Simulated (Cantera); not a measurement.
Cantera with NASA thermochemical tables; ideal gases at 1 bar, condensed phases pure. Values are per mole of reaction as written; species without (g) are pure solids or liquids, kept so even where they would boil at 1 bar.

O3(g) + 3 MgCl2 → 3 Cl2(g) + 3 MgO

| T (K) | ΔH° (kJ) | ΔS° (J/K) | ΔG° (kJ) | log10 K |
|---|---|---|---|---|
| 300 | -20.8 | 241.8 | -93.3 | 16.25 |
| 625 | -33.0 | 214.1 | -166.8 | 13.94 |
| 700 | [?] | [?] | [?] | [?] |
| 775 | [?] | [?] | [?] | [?] |
| 850 | [?] | [?] | [?] | [?] |
| 925 | -45.2 | 198.2 | -228.6 | 12.91 |

Q: What belongs in the gaps?

A: 
- 700, ΔH° (kJ): -36.0
- 700, ΔS° (J/K): 209.7
- 700, ΔG° (kJ): -182.7
- 700, log10 K: 13.64
- 775, ΔH° (kJ): -39.0
- 775, ΔS° (J/K): 205.6
- 775, ΔG° (kJ): -198.3
- 775, log10 K: 13.36
- 850, ΔH° (kJ): -42.1
- 850, ΔS° (J/K): 201.8
- 850, ΔG° (kJ): -213.6
- 850, log10 K: 13.12
